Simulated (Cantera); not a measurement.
Standard-state values (1 bar) from the NASA 1993 polynomials, evaluated with Cantera. Values are per mole of reaction as written; species without (g) are pure solids or liquids, kept so even where they would boil at 1 bar.

Between 300 and 1523 K, where is each reaction favourable under standard conditions?
- 3 Li₂O + O₃(g) + 3 H₂(g) ⇌ 6 LiOH


- 3 Li₂O + O₃(g) + 3 H₂(g) ⇌ 6 LiOH: ΔG° is -1109 kJ at 300 K and -715 kJ at 1523 K; it stays negative (K > 1). ΔH° is -1030 kJ and ΔS° -207 J/K at 1523 K.
